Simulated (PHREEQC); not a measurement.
PHREEQC input (ion-association model, wateq4f.dat):

```
SOLUTION 1
  temp 40
  units mmol/kgw
  pH 4
  pe 10.2
  Na 81.6
  K 0.00711
  Ca 1.85
  Mg 32.6
  Cl 11.9
  S(6) 67.1
  Sr 1.28
  Al 0.0759
END
```

Output:

```
Initial solution 1.

-----------------------------Solution composition------------------------------

	Elements           Molality       Moles

	Al                7.590e-05   7.590e-05
	Ca                1.850e-03   1.850e-03
	Cl                1.190e-02   1.190e-02
	K                 7.110e-06   7.110e-06
	Mg                3.260e-02   3.260e-02
	Na                8.160e-02   8.160e-02
	S(6)              6.710e-02   6.710e-02
	Sr                1.280e-03   1.280e-03

----------------------------Description of solution----------------------------

                                       pH  =   4.000
                                       pe  =  10.200
                        Activity of water  =   0.997
                 Ionic strength (mol/kgw)  =   1.582e-01
                       Mass of water (kg)  =   1.000e+00
                 Total alkalinity (eq/kg)  =  -3.588e-04
                       Temperature (°C)  =  40.00
                  Electrical balance (eq)  =   7.554e-03
 Percent error, 100*(Cat-|An|)/(Cat+|An|)  =   3.68
                               Iterations  =   8
                                  Total H  = 1.110128e+02
                                  Total O  = 5.577462e+01

----------------------------Distribution of species----------------------------

                                               Log       Log       Log    mole V
   Species          Molality    Activity  Molality  Activity     Gamma  cm³/mol

   H+              1.246e-04   1.000e-04    -3.905    -4.000    -0.095      0.00
   OH-             3.966e-10   2.855e-10    -9.402    -9.544    -0.143     (0)
   H2O             5.551e+01   9.971e-01     1.744    -0.001     0.000     18.16
Al            7.590e-05
   AlSO4+          4.894e-05   3.621e-05    -4.310    -4.441    -0.131     (0)
   Al(SO4)2-       2.084e-05   1.542e-05    -4.681    -4.812    -0.131     (0)
   Al+3            5.454e-06   7.550e-07    -5.263    -6.122    -0.859     (0)
   AlOH+2          5.916e-07   1.926e-07    -6.228    -6.715    -0.487     (0)
   Al(OH)2+        6.595e-08   4.982e-08    -7.181    -7.303    -0.122     (0)
   AlHSO4+2        1.184e-09   3.770e-10    -8.927    -9.424    -0.497     (0)
   Al(OH)3         1.908e-10   1.979e-10    -9.719    -9.703     0.016     (0)
   Al(OH)4-        6.549e-12   4.844e-12   -11.184   -11.315    -0.131     (0)
Ca            1.850e-03
   Ca+2            9.610e-04   3.206e-04    -3.017    -3.494    -0.477     (0)
   CaSO4           8.881e-04   9.211e-04    -3.052    -3.036     0.016     (0)
   CaHSO4+         8.885e-07   6.674e-07    -6.051    -6.176    -0.124     (0)
   CaOH+           6.936e-13   5.305e-13   -12.159   -12.275    -0.116     (0)
Cl            1.190e-02
   Cl-             1.190e-02   8.614e-03    -1.924    -2.065    -0.140     (0)
H(0)          4.715e-32
   H2              2.357e-32   2.445e-32   -31.628   -31.612     0.016     (0)
K             7.110e-06
   K+              6.412e-06   4.641e-06    -5.193    -5.333    -0.140     (0)
   KSO4-           6.981e-07   5.273e-07    -6.156    -6.278    -0.122     (0)
Mg            3.260e-02
   MgSO4           1.931e-02   2.003e-02    -1.714    -1.698     0.016     (0)
   Mg+2            1.329e-02   4.693e-03    -1.877    -2.329    -0.452     (0)
   MgOH+           7.991e-10   6.169e-10    -9.097    -9.210    -0.112     (0)
Na            8.160e-02
   Na+             7.635e-02   5.730e-02    -1.117    -1.242    -0.125     (0)
   NaSO4-          5.245e-03   3.962e-03    -2.280    -2.402    -0.122     (0)
O(0)          5.435e-25
   O2              2.717e-25   2.818e-25   -24.566   -24.550     0.016     (0)
S(6)          6.710e-02
   SO4-2           4.071e-02   1.260e-02    -1.390    -1.900    -0.509     (0)
   MgSO4           1.931e-02   2.003e-02    -1.714    -1.698     0.016     (0)
   NaSO4-          5.245e-03   3.962e-03    -2.280    -2.402    -0.122     (0)
   CaSO4           8.881e-04   9.211e-04    -3.052    -3.036     0.016     (0)
   SrSO4           6.209e-04   6.439e-04    -3.207    -3.191     0.016     (0)
   HSO4-           2.341e-04   1.732e-04    -3.631    -3.762    -0.131     (0)
   AlSO4+          4.894e-05   3.621e-05    -4.310    -4.441    -0.131     (0)
   Al(SO4)2-       2.084e-05   1.542e-05    -4.681    -4.812    -0.131     (0)
   CaHSO4+         8.885e-07   6.674e-07    -6.051    -6.176    -0.124     (0)
   KSO4-           6.981e-07   5.273e-07    -6.156    -6.278    -0.122     (0)
   AlHSO4+2        1.184e-09   3.770e-10    -8.927    -9.424    -0.497     (0)
Sr            1.280e-03
   Sr+2            6.591e-04   2.215e-04    -3.181    -3.655    -0.474     (0)
   SrSO4           6.209e-04   6.439e-04    -3.207    -3.191     0.016     (0)
   SrOH+           1.513e-13   1.133e-13   -12.820   -12.946    -0.126     (0)

------------------------------Saturation indices-------------------------------

  Phase               SI** log IAP   log K(313 K,   1 atm)

  Al(OH)3(a)       -4.00      5.87    9.87  Al(OH)3
  AlumK           -10.35    -15.27   -4.92  KAl(SO4)2:12H2O
  Alunite          -0.34     -3.51   -3.16  KAl3(SO4)2(OH)6
  Basaluminite     -9.10     13.60   22.70  Al4(OH)10SO4
  Boehmite         -1.72      5.88    7.59  AlOOH
  Brucite         -10.22      5.67   15.89  Mg(OH)2
  Celestite         1.13     -5.55   -6.69  SrSO4
  Diaspore         -0.14      5.88    6.01  AlOOH
  Epsomite         -2.20     -4.24   -2.04  MgSO4:7H2O
  Gibbsite         -1.44      5.87    7.31  Al(OH)3
  Gypsum           -0.80     -5.40   -4.60  CaSO4:2H2O
  H2(g)           -28.40    -31.61   -3.21  H2
  H2O(g)           -1.14     -0.00    1.14  H2O
  Halite           -4.92     -3.31    1.61  NaCl
  Jurbanite        -0.79     -4.02   -3.23  AlOHSO4
  Mirabilite       -3.95     -4.40   -0.45  Na2SO4:10H2O
  O2(g)           -21.57    -24.55   -2.98  O2
  Portlandite     -17.21      4.50   21.71  Ca(OH)2
  Thenardite       -4.18     -4.38   -0.20  Na2SO4

**For a gas, SI = log10(fugacity). Fugacity = pressure * phi / 1 atm.
  For ideal gases, phi = 1.
```

Precipitation was switched off in this run. The solution is supersaturated, for example in Celestite, so a real one may precipitate; this is no full list. At this temperature some constants are extrapolated from 25 °C, and those without enthalpy data are left unchanged. Rows of some solids may be left out of the saturation table. Solids whose constants lack an enthalpy keep their 25 °C log K in the table.
